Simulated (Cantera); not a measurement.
Feed: 1 mol SiH2Cl2, 0.24 mol O2, a varied amount of H2, equilibrated at 13.0 Pa.

Points: T (K) = 998, 1048, 1098, 1148, 1198, 1248, 1298, 1348, 1398, 1448, 1498; n(H2) (mol) = 0.46, 0.97, 1.5, 2, 2.5, 3, 3.5, 4, 4.6, 5.1.

Cantera's Mixture.equilibrate('TP', solver="vcs", rtol=1e-11, max_steps=5000) on the NASA tables stopped like this:

```
ERROR: FAILURE its = 5001!

*******************************************************************************
CanteraError thrown by MultiPhase::equilibrate:
VCS solver failed. Return code: -1
*******************************************************************************
```

What got this run through?

This is not unique; one that fits is The failure is numerical, not chemical. The same input converged with solver="gibbs", rtol=1e-10, max_steps=50000, and the result passed a check of the equilibrium conditions:
```
    998       0.46  Si(cr) + SiO2(hqz)
    998       0.97  Si(cr) + SiO2(hqz)
    998        1.5  Si(cr) + SiO2(hqz)
    998          2  Si(cr) + SiO2(hqz)
    998        2.5  Si(cr) + SiO2(hqz)
    998          3  Si(cr) + SiO2(hqz)
    998        3.5  Si(cr) + SiO2(hqz)
    998          4  Si(cr) + SiO2(hqz)
    998        4.6  Si(cr) + SiO2(hqz)
    998        5.1  Si(cr) + SiO2(hqz)
   1048       0.46  Si(cr) + SiO2(hqz)
   1048       0.97  Si(cr) + SiO2(hqz)
   1048        1.5  Si(cr) + SiO2(hqz)
   1048          2  Si(cr) + SiO2(hqz)
   1048        2.5  Si(cr) + SiO2(hqz)
   1048          3  Si(cr) + SiO2(hqz)
   1048        3.5  Si(cr) + SiO2(hqz)
   1048          4  Si(cr) + SiO2(hqz)
   1048        4.6  Si(cr) + SiO2(hqz)
   1048        5.1  Si(cr) + SiO2(hqz)
   1098       0.46  Si(cr) + SiO2(hqz)
   1098       0.97  Si(cr) + SiO2(hqz)
   1098        1.5  Si(cr) + SiO2(hqz)
   1098          2  Si(cr) + SiO2(hqz)
   1098        2.5  Si(cr) + SiO2(hqz)
   1098          3  Si(cr) + SiO2(hqz)
   1098        3.5  Si(cr) + SiO2(hqz)
   1098          4  Si(cr) + SiO2(hqz)
   1098        4.6  Si(cr) + SiO2(hqz)
   1098        5.1  Si(cr) + SiO2(hqz)
   1148       0.46  Si(cr) + SiO2(hqz)
   1148       0.97  Si(cr) + SiO2(hqz)
   1148        1.5  Si(cr) + SiO2(hqz)
   1148          2  Si(cr) + SiO2(hqz)
   1148        2.5  Si(cr) + SiO2(hqz)
   1148          3  Si(cr) + SiO2(hqz)
   1148        3.5  Si(cr) + SiO2(hqz)
   1148          4  Si(cr) + SiO2(hqz)
   1148        4.6  Si(cr) + SiO2(hqz)
   1148        5.1  Si(cr) + SiO2(hqz)
   1198       0.46  Si(cr) + SiO2(hqz)
   1198       0.97  Si(cr) + SiO2(hqz)
   1198        1.5  Si(cr) + SiO2(hqz)
   1198          2  Si(cr) + SiO2(hqz)
   1198        2.5  Si(cr) + SiO2(hqz)
   1198          3  Si(cr) + SiO2(hqz)
   1198        3.5  Si(cr) + SiO2(hqz)
   1198          4  Si(cr) + SiO2(hqz)
   1198        4.6  Si(cr) + SiO2(hqz)
   1198        5.1  Si(cr) + SiO2(hqz)
   1248       0.46  Si(cr) + SiO2(hqz)
   1248       0.97  Si(cr) + SiO2(hqz)
   1248        1.5  Si(cr) + SiO2(hqz)
   1248          2  Si(cr) + SiO2(hqz)
   1248        2.5  Si(cr) + SiO2(hqz)
   1248          3  Si(cr) + SiO2(hqz)
   1248        3.5  Si(cr) + SiO2(hqz)
   1248          4  Si(cr) + SiO2(hqz)
   1248        4.6  Si(cr) + SiO2(hqz)
   1248        5.1  Si(cr) + SiO2(hqz)
   1298       0.46  SiO2(hqz)
   1298       0.97  Si(cr) + SiO2(hqz)
   1298        1.5  Si(cr) + SiO2(hqz)
   1298          2  Si(cr) + SiO2(hqz)
   1298        2.5  Si(cr) + SiO2(hqz)
   1298          3  Si(cr) + SiO2(hqz)
   1298        3.5  Si(cr) + SiO2(hqz)
   1298          4  Si(cr) + SiO2(hqz)
   1298        4.6  Si(cr) + SiO2(hqz)
   1298        5.1  Si(cr) + SiO2(hqz)
   1348       0.46  SiO2(hqz)
   1348       0.97  SiO2(hqz)
   1348        1.5  SiO2(hqz)
   1348          2  gas only
   1348        2.5  gas only
   1348          3  gas only
   1348        3.5  gas only
   1348          4  gas only
   1348        4.6  Si(cr)
   1348        5.1  Si(cr)
   1398       0.46  gas only
   1398       0.97  gas only
   1398        1.5  gas only
   1398          2  gas only
   1398        2.5  gas only
   1398          3  gas only
   1398        3.5  gas only
   1398          4  gas only
   1398        4.6  gas only
   1398        5.1  Si(cr)
   1448       0.46  gas only
   1448       0.97  gas only
   1448        1.5  gas only
   1448          2  gas only
   1448        2.5  gas only
   1448          3  gas only
   1448        3.5  gas only
   1448          4  gas only
   1448        4.6  gas only
   1448        5.1  Si(cr)
   1498       0.46  gas only
   1498       0.97  gas only
   1498        1.5  gas only
   1498          2  gas only
   1498        2.5  gas only
   1498          3  gas only
   1498        3.5  gas only
   1498          4  gas only
   1498        4.6  gas only
   1498        5.1  gas only
```

The gas is ideal and each condensed phase is pure. Mutual solubility and eutectic melting of coexisting phases are not modelled. The tables' values for SiCl3 are old estimates. The tables hold silica as quartz up to 1696 K and as liquid above; real silica turns to tridymite and cristobalite and melts near 1996 K.
